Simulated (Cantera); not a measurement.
**Adiabatic ignition**

An adiabatic, constant-pressure homogeneous reactor starts with 4.62 % C2H4, 20.1 % O2, 75.3 % N2, equivalence ratio 0.69, at 1775 K and 4.40 bar.

Model: GRI-Mech 3.0 (53 species, 325 reactions), integrated in Cantera. GRI-Mech 3.0 was tuned for natural gas; its chemistry of ethylene as a main component is partial and can be far from experiment.

```tsv
t (s)	T (K)	x C2H4	x O2	x CH2O	x CH4	x NO	x HCN	x H2O2
9.00e-6	2609	<1e-12	0.0707	3.48e-10	<1e-12	0.000173	8.02e-11	3.26e-7
2.05e-5	2794	<1e-12	0.0685	2.47e-10	<1e-12	0.000777	1.61e-10	3.92e-7
4.67e-5	2889	<1e-12	0.0664	2.11e-10	<1e-12	0.00240	3.00e-10	5.63e-7
0.000106	2895	<1e-12	0.0647	2.07e-10	<1e-12	0.00580	4.10e-10	5.82e-7
0.000242	2889	<1e-12	0.0621	2.06e-10	<1e-12	0.0116	5.62e-10	5.67e-7
0.000552	2881	<1e-12	0.0593	2.05e-10	<1e-12	0.0178	7.16e-10	5.50e-7
0.00126	2878	<1e-12	0.0581	2.05e-10	<1e-12	0.0204	7.79e-10	5.43e-7
0.00286	2878	<1e-12	0.0580	2.05e-10	<1e-12	0.0207	7.83e-10	5.43e-7
0.00652	2878	<1e-12	0.0580	2.05e-10	<1e-12	0.0207	7.83e-10	5.43e-7
0.0149	2878	<1e-12	0.0580	2.05e-10	<1e-12	0.0207	7.83e-10	5.43e-7
0.0338	2878	<1e-12	0.0580	2.05e-10	<1e-12	0.0207	7.83e-10	5.43e-7
0.0771	2878	<1e-12	0.0580	2.05e-10	<1e-12	0.0207	7.83e-10	5.43e-7
0.176	2878	<1e-12	0.0580	2.05e-10	<1e-12	0.0207	7.83e-10	5.43e-7
0.400	2878	<1e-12	0.0580	2.05e-10	<1e-12	0.0207	7.83e-10	5.43e-7
```
x: mole fraction; the columns are a selection and need not sum to one.

| Property | Value |
|---|---|
| time of steepest temperature rise | 3.77 µs |
| temperature at 0.400 s | 2878 K |
| equilibrium temperature | 2878 K |
| x(C2H4) at 0.400 s | <1e-12 (gas-phase equilibrium <1e-12) |
| x(O2) at 0.400 s | 0.0580 (gas-phase equilibrium 0.0580) |
| x(CH2O) at 0.400 s | 2.05e-10 (gas-phase equilibrium 2.05e-10) |
